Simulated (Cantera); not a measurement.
## Ignition delay

Mixture: 4.94 % C2H4, 20.0 % O2, 75.1 % N2, at 380000 Pa, adiabatic and at constant volume. Ignition delay is the time to a rise of 400 K.

Computed with Cantera and GRI-Mech 3.0 (53 species, 325 reactions). GRI-Mech 3.0 was tuned for natural gas; its chemistry of ethylene as a main component is partial and can be far from experiment.

```
T0 (K)  delay (ms)
------  ----------
1248         0.194
1323        0.0460
1398        0.0208
1473        0.0125
1548       0.00850
1623       0.00622
1698       0.00476
```

```yaml
apparent activation energy between 1548 and 1698 K: 84 kJ/mol
```
